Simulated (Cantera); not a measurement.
An adiabatic, constant-pressure homogeneous reactor starts with CH4 : CO : O2 : N2 = 1 : 1.3 : 4.49 : 16.9 (molar parts), equivalence ratio 0.59, at 1175 K and 2550 Torr. Integrator tolerance rtol = 1e-08.

Detailed kinetics in Cantera: GRI-Mech 3.0 (53 species, 325 reactions).

**Question.** What does this change do: pressure from 2550 Torr to 4130 Torr?

**Answer.** 
```json
[
 {"quantity": "time of steepest temperature rise", "before": "19.2 ms", "after": "12.8 ms"},
 {"quantity": "temperature at 0.300 s", "before": "2385 K", "after": "2393 K"},
 {"quantity": "equilibrium temperature", "before": "2385 K", "after": "2393 K"},
 {"quantity": "x(CH4) at 0.300 s", "before": "<1e-12 (gas-phase equilibrium <1e-12)", "after": "<1e-12 (gas-phase equilibrium <1e-12)"},
 {"quantity": "x(CO) at 0.300 s", "before": "0.00372 (gas-phase equilibrium 0.00372)", "after": "0.00309 (gas-phase equilibrium 0.00309)"},
 {"quantity": "x(O2) at 0.300 s", "before": "0.0745 (gas-phase equilibrium 0.0745)", "after": "0.0743 (gas-phase equilibrium 0.0743)"},
 {"quantity": "x(NO) at 0.300 s", "before": "0.0107 (gas-phase equilibrium 0.0107)", "after": "0.0108 (gas-phase equilibrium 0.0108)"},
 {"quantity": "x(CH2) at 0.300 s", "before": "<1e-12 (gas-phase equilibrium <1e-12)", "after": "<1e-12 (gas-phase equilibrium <1e-12)"},
 {"quantity": "x(H2O2) at 0.300 s", "before": "2.28e-7 (gas-phase equilibrium 2.28e-7)", "after": "2.96e-7 (gas-phase equilibrium 2.96e-7)"},
 {"quantity": "x(CH2CO) at 0.300 s", "before": "<1e-12 (gas-phase equilibrium <1e-12)", "after": "<1e-12 (gas-phase equilibrium <1e-12)"}
]
```
